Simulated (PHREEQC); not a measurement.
0.5 mol of Barite (BaSO4) is brought to equilibrium with 1 kg of water, with rising amounts of NH4HSO4, at 20 °C. O2 is buffered at 0.21 atm. The system is closed to CO2. The run lets Barite precipitate or redissolve, and no other solid.

All values are PHREEQC results (ion-association model with all activity coefficients set to 1, phreeqc.dat), not measurements.

| NH4HSO4 added (mol) | pH | dissolved Ba (mol/kgw) | Ba+2 (mol/kgw) | HSO4- (mol/kgw) | NH4SO4- (mol/kgw) |
|---|---|---|---|---|---|
| 0 | 7.08 | 1.14e-5 | 1.13e-5 | 8.18e-11 | 0 |
| 0.0417 | … | 7.38e-8 | 9.61e-9 | 0.0224 | 0.00594 |
| 0.0833 | … | 7.14e-8 | 7.20e-9 | 0.0507 | 0.0148 |
| 0.125 | 1.35 | 7.04e-8 | 6.27e-9 | 0.0801 | 0.0245 |
| 0.167 | 1.25 | 6.99e-8 | 5.76e-9 | 0.110 | 0.0345 |
| 0.208 | 1.17 | 6.96e-8 | 5.43e-9 | 0.140 | 0.0444 |
| 0.25 | 1.10 | 6.93e-8 | 5.18e-9 | 0.171 | 0.0545 |
| 0.292 | 1.04 | 6.92e-8 | 5.00e-9 | … | 0.0646 |
| 0.333 | 1.00 | 6.90e-8 | 4.85e-9 | 0.232 | 0.0743 |
| 0.375 | 0.95 | 6.89e-8 | 4.73e-9 | 0.264 | … |
| 0.417 | 0.91 | 6.88e-8 | 4.62e-9 | 0.295 | 0.0941 |
| 0.458 | 0.88 | 6.87e-8 | 4.53e-9 | 0.326 | 0.104 |
| 0.5 | 0.85 | 6.86e-8 | 4.44e-9 | 0.358 | 0.113 |

Fill in the missing entries.


- 0.0417, pH: 1.72
- 0.0833, pH: 1.49
- 0.292, HSO4- (mol/kgw): 0.202
- 0.375, NH4SO4- (mol/kgw): 0.0843

Species that the database lacks are ignored.
